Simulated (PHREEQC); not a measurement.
PHREEQC input (ion-association model, phreeqc.dat):

```
SOLUTION 1
  temp 21
  units mmol/kgw
  pH 7 charge
  F 10.235
  K 0.055
  Si 0.53
  Cl 0.35
END
```

Output (species under 1e-12 mol/kgw left out):

```
Initial solution 1.

-----------------------------Solution composition------------------------------

	Elements           Molality       Moles

	Cl                3.500e-04   3.500e-04
	F                 1.024e-02   1.024e-02
	K                 5.500e-05   5.500e-05
	Si                5.300e-04   5.300e-04

----------------------------Description of solution----------------------------

                                       pH  =   2.562      Charge balance
                                       pe  =   4.000
    Specific Conductance (µS/cm,  21°C)  = 986
                        Density (g/cm³)  =   0.99813
                               Volume (L)  =   1.00211
                        Activity of water  =   1.000
                 Ionic strength (mol/kgw)  =   3.494e-03
                       Mass of water (kg)  =   1.000e+00
                 Total alkalinity (eq/kg)  =  -1.053e-02
                       Temperature (°C)  =  21.00
                  Electrical balance (eq)  =  -1.572e-16
 Percent error, 100*(Cat-|An|)/(Cat+|An|)  =  -0.00
                               Iterations  =  17
                                  Total H  = 1.110208e+02
                                  Total O  = 5.550622e+01

----------------------------Distribution of species----------------------------

                                               Log       Log       Log    mole V
   Species          Molality    Activity  Molality  Activity     Gamma  cm³/mol

   H+              2.910e-03   2.744e-03    -2.536    -2.562    -0.025      0.00
   OH-             2.882e-12   2.702e-12   -11.540   -11.568    -0.028     -4.25
   H2O             5.551e+01   9.998e-01     1.744    -0.000     0.000     18.05
Cl            3.500e-04
   Cl-             3.500e-04   3.282e-04    -3.456    -3.484    -0.028     17.97
F             1.024e-02
   HF              5.471e-03   5.475e-03    -2.262    -2.262     0.000     12.31
   F-              1.524e-03   1.429e-03    -2.817    -2.845    -0.028     -1.34
   SiF6-2          5.296e-04   4.119e-04    -3.276    -3.385    -0.109     42.40
   HF2-            3.097e-05   2.905e-05    -4.509    -4.537    -0.028     21.89
K             5.500e-05
   K+              5.500e-05   5.157e-05    -4.260    -4.288    -0.028      8.90
Si            5.300e-04
   SiF6-2          5.296e-04   4.119e-04    -3.276    -3.385    -0.109     42.40
   H4SiO4          3.875e-07   3.878e-07    -6.412    -6.411     0.000     52.43

------------------------------Saturation indices-------------------------------

  Phase               SI** log IAP   log K(294 K,   1 atm)

  Chalcedony       -2.81     -6.41   -3.60  SiO2
  H2(g)           -13.16    -16.26   -3.09  H2
  H2O(g)           -1.61     -0.00    1.61  H2O
  O2(g)           -58.31    -61.18   -2.86  O2
  Quartz           -2.37     -6.41   -4.04  SiO2
  SiO2(a)          -3.67     -6.41   -2.75  SiO2
  Sylvite          -8.65     -7.77    0.88  KCl

**For a gas, SI = log10(fugacity). Fugacity = pressure * phi / 1 atm.
  For ideal gases, phi = 1.
```

This is a speciation only: nothing precipitates in the calculation. SiF6-2 is the database's only silicon fluoride. Rows of some solids may be left out of the saturation table. The pe isn't typed and stays at its default of 4, so the indices of metals, sulfur and redox gases mean little. The printed conductance leaves out ions that have no diffusion coefficient in the database.
